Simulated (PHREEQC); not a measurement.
Part of a PHREEQC output (ion-association model, wateq4f.dat) (species under 1e-09 mol/kgw left out):

```
Initial solution 1.

-----------------------------Solution composition------------------------------

	Elements           Molality       Moles

	B                 3.400e-05   3.400e-05
	Cu(2)             1.300e-01   1.300e-01
	N(5)              2.600e-01   2.600e-01
	S(6)              7.900e-04   7.900e-04

----------------------------Description of solution----------------------------

                                       pH  =   2.915      Charge balance
                                       pe  =   4.000
                        Activity of water  =   0.993
                 Ionic strength (mol/kgw)  =   3.905e-01
                       Mass of water (kg)  =   1.000e+00
                 Total alkalinity (eq/kg)  =  -1.580e-03
                       Temperature (°C)  =  20.00
                  Electrical balance (eq)  =   1.123e-14
 Percent error, 100*(Cat-|An|)/(Cat+|An|)  =   0.00
                               Iterations  =   9
                                  Total H  = 1.110141e+02
                                  Total O  = 5.628948e+01

----------------------------Distribution of species----------------------------

                                               Log       Log       Log    mole V
   Species          Molality    Activity  Molality  Activity     Gamma  cm³/mol

   H+              1.569e-03   1.215e-03    -2.804    -2.915    -0.111      0.00
   H2O             5.551e+01   9.933e-01     1.744    -0.003     0.000     18.05
B             3.400e-05
   H3BO3           3.400e-05   3.720e-05    -4.469    -4.429     0.039     (0)
Cu(2)         1.300e-01
   Cu+2            1.295e-01   3.509e-02    -0.888    -1.455    -0.567     (0)
   CuSO4           4.605e-04   5.039e-04    -3.337    -3.298     0.039     (0)
   CuOH+           4.280e-07   2.869e-07    -6.369    -6.542    -0.174     (0)
   Cu2(OH)2+2      7.555e-08   2.174e-08    -7.122    -7.663    -0.541     (0)
N(5)          2.600e-01
   NO3-            2.600e-01   1.657e-01    -0.585    -0.781    -0.196     (0)
S(6)          7.900e-04
   CuSO4           4.605e-04   5.039e-04    -3.337    -3.298     0.039     (0)
   SO4-2           3.182e-04   7.285e-05    -3.497    -4.138    -0.640     (0)
   HSO4-           1.129e-05   7.732e-06    -4.947    -5.112    -0.164     (0)

------------------------------Saturation indices-------------------------------

  Phase               SI** log IAP   log K(293 K,   1 atm)

  Antlerite        -5.14      3.15    8.29  Cu3(OH)4SO4
  Brochantite      -7.82      7.52   15.34  Cu4(OH)6SO4
  Chalcanthite     -2.95     -5.61   -2.66  CuSO4:5H2O
  Cu(OH)2          -4.46      4.37    8.83  Cu(OH)2
  Cu2(OH)3NO3      -4.41      5.05    9.46  Cu2(OH)3NO3
  CuOCuSO4        -13.19     -1.22   11.97  CuO:CuSO4
  CuSO4            -8.83     -5.59    3.24  CuSO4
  H2(g)           -13.83    -16.96   -3.13  H2
  H2O(g)           -1.64     -0.00    1.64  H2O
  Langite          -9.77      7.52   17.29  Cu4(OH)6SO4:H2O
  O2(g)           -57.25    -60.11   -2.85  O2
  Tenorite         -3.44      4.37    7.81  CuO

**For a gas, SI = log10(fugacity). Fugacity = pressure * phi / 1 atm.
  For ideal gases, phi = 1.
```

Q: What share of the S does its main species hold, and what mean charge does dissolved S carry?

A: CuSO4 holds 58 % of the S; over all its species the charge per S is -0.82.

Precipitation was switched off in this run. Rows of some solids may be left out of the saturation table. The pe isn't typed and stays at its default of 4, so the indices of metals, sulfur and redox gases mean little.
